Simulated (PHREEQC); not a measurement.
Predominance of Ag at 25 °C: total Ag 3e-06 mol/kgw, C(4) 0.024, in an inert sodium salt; pH is set by adding NaOH or an inert acid, and the ionic strength runs from 0.081 to 0.25 mol/kgw over the map. No CO2 enters from the air. The second axis is pe, inside the stability field of water, with full redox equilibrium; C(-4) is shut off. The run lets Ag2O, Ag2CO3, AgMetal precipitate or redissolve, and no other solid.  Each point names the form that holds most of the Ag.

Equilibrium calculation in PHREEQC: ion-association model, wateq4f.dat.

Question: Which form predominates at each of these points? (1) pH 9, pe -7 (Eh -0.41 V); (2) pH 3, pe 15 (Eh 0.89 V); (3) pH 10, pe -3 (Eh -0.18 V); (4) pH 3, pe 14 (Eh 0.83 V).

Answer: (1) AgMetal (solid); (2) Ag+; (3) AgMetal (solid); (4) Ag+.

Phases and species missing from the database can't appear, and slow reactions may keep a real system off this map.
